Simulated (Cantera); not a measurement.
A closed system holds: 1 mol SiC, 0.16 mol CO₂, 960 mol N₂, held at 21.0 Pa.

Equilibrium computed with Cantera from the NASA thermochemical tables; the gas is ideal and each condensed phase is pure. Candidate condensed phases: C, Si, SiC, SiO₂, Si₂N₂O, Si₃N₄; 34 gas species. N₂ is the only nitrogen source here; it is nearly inert below about 1500 K, so the nitride shown seldom forms there in practice. Mutual solubility and eutectic melting of coexisting phases are not modelled. Rates play no part.

x: gas mole fraction; n: condensed amount in mol.

```
T (K)   x N₂      x Si      x CN      x CO    x SiC₂    x SiO  n SiC(s)  n Si₂N₂O(s)  n C(graphite)
-----  -----  --------  --------  --------  --------  -------  --------  -----------  -------------
1300   1.000   2.36e-9  7.36e-12  0.000277    <1e-12  3.07e-6     0.894       0.0514              0
1400   1.000   3.07e-7  3.15e-11  0.000250    <1e-12  8.31e-5     0.920            0              0
1500   1.000   4.67e-6  4.91e-10  0.000252  4.99e-11  8.09e-5     0.918            0              0
1600   1.000   4.31e-5   6.35e-9  0.000272   2.15e-9  6.14e-5     0.899            0              0
1700   1.000  0.000142   1.30e-7  0.000322   1.27e-7  1.15e-5     0.850            0              0
1800   0.999  0.000364   2.13e-6  0.000331   5.31e-6  1.84e-6     0.633            0            [?]
1900   0.999  0.000993   9.85e-6  0.000332   2.51e-5  1.08e-6         0            0          0.774
2000   0.999  0.000990   3.89e-5  0.000333   4.10e-5  2.70e-7         0            0          0.718
2100   0.998  0.000973  0.000135  0.000333   6.27e-5  7.59e-8         0            0            [?]
2200   0.998  0.000946  0.000417  0.000333   9.09e-5  2.37e-8         0            0            [?]
```

Task: Some entries are withheld; supply them.

Result: 
- 1800, n C(graphite): 0.192
- 2100, n C(graphite): 0.575
- 2200, n C(graphite): 0.203
